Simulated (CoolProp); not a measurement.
A single-stage vapour-compression cycle with the fluid: evaporating at 267.15 K (dew point), condensing at 308.15 K (bubble point), superheat 8 K, subcooling 0 K, compressor efficiency 0.7, no pressure losses. The same conditions are run with several fluids, on thermodynamics alone (safety and materials aside).

Values from CoolProp's reference Helmholtz-energy equation of state of each fluid (cis-2-butene: Lemmon 2005; isopentane: Lemmon 2006; n-perfluoropentane: Gao 2022; R1123: Akasaka 2020; R410A: Lemmon 2003; carbonyl sulfide: Lemmon 2006). Blends and air are pseudo-pure fits.

### Question
Rank cis-2-butene, isopentane, n-perfluoropentane, R1123, R410A, carbonyl sulfide by cooling COP, highest first.

### Answer
cis-2-butene (3.96), isopentane (3.91), carbonyl sulfide (3.74), R410A (3.47), n-perfluoropentane (3.39), R1123 (3.19)

```csv
fluid,pressure ratio,discharge temperature (K),refrigerating effect (kJ/kg),volumetric capacity (kJ/m³)
cis-2-butene,4.23,338.2,344,598
isopentane,4.87,322.3,289,245
n-perfluoropentane,5.54,308.1,64.3,185
R1123,2.98,335.9,120,4590
R410A,3.27,347.3,171,4070
carbonyl sulfide,3.01,369.3,227,3520
```

The compression ends wet for: n-perfluoropentane.
